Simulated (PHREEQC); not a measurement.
**Copper plating or etch bath: an equilibrium model**

Make-up at 35 °C: 0.065 mol/kgw CuSO4 and 0.00011 mol/kgw Na2SO4. Closed to the air; pH follows from the charge balance.

Computed with PHREEQC (ion-association model, wateq4f.dat).

Problem. Give the saturation index SI = log(IAP/K) of Cu(OH)2 (Cu(OH)2), Chalcanthite (CuSO4:5H2O), Tenorite (CuO), before anything precipitates. Which could form?

Solution. Cu(OH)2 -1.22; Chalcanthite -1.24; Tenorite -0.20. All of them are undersaturated. (pH 4.48.)

A positive SI says that a solid can form, not how fast.
